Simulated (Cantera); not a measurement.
What does this Cantera script print?

```python
import numpy as np
import cantera as ct

gas_names = """
    O
""".split()
cond_names = """
    TiO(a) TiO(b) TiO(L) Ti4O7(s) Ti4O7(L)
""".split()


def load(file, names, dense=False):
    # The tables refer to 1 bar. Condensed volumes are neglected.
    table = {s.name: s for s in ct.Species.list_from_file(file)}
    out = []
    for n in names:
        d = dict(table[n].input_data)
        d["thermo"] = dict(d["thermo"], **{"reference-pressure": 1e5})
        if dense:
            d["equation-of-state"] = {"model": "constant-volume", "density": "1e6 g/cm^3"}
        out.append(ct.Species.from_dict(d))
    return out


species = {s.name: s for s in load("nasa_gas.yaml", gas_names) + load("nasa_condensed.yaml", cond_names)}
# Each term lists the table entries of one substance; the one whose range holds T is used.
reactions = {
    '3 O(g) + 4 TiO = Ti4O7':
        [(-3, ['O']), (-4, ['TiO(a)', 'TiO(b)', 'TiO(L)']), (1, ['Ti4O7(s)', 'Ti4O7(L)'])],
}


def pick(names, T):
    return next(species[n] for n in names if species[n].thermo.min_temp <= T <= species[n].thermo.max_temp)


results = []
for label, terms in reactions.items():
    print(label)
    print("     T/K   dH/kJ  dS/(J/K)   dG/kJ   log10 K")
    for T in [2023, 2098, 2173, 2248, 2323, 2398, 2473, 2548, 2623, 2698, 2773]:
        used = [(nu, pick(names, T)) for nu, names in terms]
        dH = sum(nu * s.thermo.h(T) for nu, s in used) / 1e6
        dS = sum(nu * s.thermo.s(T) for nu, s in used) / 1e3
        dG = dH - T * dS / 1e3
        logK = -dG * 1e6 / (ct.gas_constant * T * np.log(10))
        results.append((label, T, dH, dS, dG, logK, [s.name for _, s in used]))
        print(f"{T:8g} {dH:8.1f} {dS:8.1f} {dG:8.1f} {logK:8.2f}")
```

It prints:

```
3 O(g) + 4 TiO = Ti4O7
     T/K   dH/kJ  dS/(J/K)   dG/kJ   log10 K
    2023  -1797.7   -338.6  -1112.7    28.73
    2098  -1962.2   -419.9  -1081.2    26.92
    2173  -1959.4   -418.6  -1049.7    25.23
    2248  -1956.5   -417.3  -1018.4    23.66
    2323  -1953.7   -416.1   -987.1    22.20
    2398  -1950.8   -414.9   -956.0    20.82
    2473  -1948.0   -413.7   -924.9    19.54
    2548  -1945.1   -412.6   -893.9    18.32
    2623  -1942.3   -411.5   -863.0    17.19
    2698  -1939.5   -410.4   -832.2    16.11
    2773  -1936.6   -409.4   -801.4    15.10
```

Cantera with NASA thermochemical tables; ideal gases at 1 bar, condensed phases pure. TiO: taken at fixed stoichiometry. Condensed species are held in their standard states even where they would react or evaporate.
